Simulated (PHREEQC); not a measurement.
Part of a PHREEQC output (ion-association model, phreeqc.dat) (species under 1e-09 mol/kgw left out):

```
Initial solution 1.

-----------------------------Solution composition------------------------------

	Elements           Molality       Moles

	C(4)              1.322e-05   1.322e-05  Equilibrium with CO2(g)
	Cd                1.400e-03   1.400e-03
	Cl                1.088e-01   1.088e-01
	Na                4.400e-02   4.400e-02

----------------------------Description of solution----------------------------

                                       pH  =   1.293      Charge balance
                                       pe  =   4.000
    Specific Conductance (µS/cm,  25°C)  = 26605
                        Density (g/cm³)  =   1.00019
                               Volume (L)  =   1.00490
                        Activity of water  =   0.996
                 Ionic strength (mol/kgw)  =   1.076e-01
                       Mass of water (kg)  =   1.000e+00
                 Total alkalinity (eq/kg)  =  -6.200e-02
                       Total CO2 (mol/kg)  =   1.322e-05
                       Temperature (°C)  =  25.00
                  Electrical balance (eq)  =   3.233e-15
 Percent error, 100*(Cat-|An|)/(Cat+|An|)  =   0.00
                               Iterations  =  19
                                  Total H  = 1.110744e+02
                                  Total O  = 5.550624e+01

----------------------------Distribution of species----------------------------

                                               Log       Log       Log    mole V
   Species          Molality    Activity  Molality  Activity     Gamma  cm³/mol

   H+              6.200e-02   5.099e-02    -1.208    -1.293    -0.085      0.00
   H2O             5.551e+01   9.963e-01     1.744    -0.002     0.000     18.07
C(4)          1.322e-05
   CO2             1.322e-05   1.355e-05    -4.879    -4.868     0.011     34.43
Cd            1.400e-03
   CdCl+           9.039e-04   7.024e-04    -3.044    -3.153    -0.110      6.83
   Cd+2            2.467e-04   8.997e-05    -3.608    -4.046    -0.438    -18.06
   CdCl2           2.335e-04   2.394e-04    -3.632    -3.621     0.011     23.14
   CdCl3-          1.589e-05   1.235e-05    -4.799    -4.908    -0.110     69.60
Cl            1.088e-01
   Cl-             1.074e-01   8.175e-02    -0.969    -1.088    -0.118     18.35
   CdCl+           9.039e-04   7.024e-04    -3.044    -3.153    -0.110      6.83
   CdCl2           2.335e-04   2.394e-04    -3.632    -3.621     0.011     23.14
   CdCl3-          1.589e-05   1.235e-05    -4.799    -4.908    -0.110     69.60
Na            4.400e-02
   Na+             4.400e-02   3.436e-02    -1.357    -1.464    -0.107     -1.08

------------------------------Saturation indices-------------------------------

  Phase               SI** log IAP   log K(298 K,   1 atm)

  Cd(OH)2         -15.11     -1.46   13.65  Cd(OH)2
  CO2(g)           -3.40     -4.87   -1.47  CO2	 Pressure   0.0 atm, phi 1.000
  H2(g)           -10.63    -13.74   -3.10  H2
  H2O(g)           -1.50     -0.00    1.50  H2O
  Halite           -4.12     -2.55    1.57  NaCl
  O2(g)           -62.02    -64.91   -2.89  O2
  Otavite         -10.91    -23.01  -12.10  CdCO3

**For a gas, SI = log10(fugacity). Fugacity = pressure * phi / 1 atm.
  For ideal gases, phi = 1.
```

### Question
What share of the Cd does its main species hold, and what mean charge does dissolved Cd carry?

### Answer
CdCl+ holds 65 % of the Cd; over all its species the charge per Cd is 0.99.

No solid was allowed to form. Rows of some solids may be left out of the saturation table. The pe isn't typed and stays at its default of 4, so the indices of metals, sulfur and redox gases mean little.
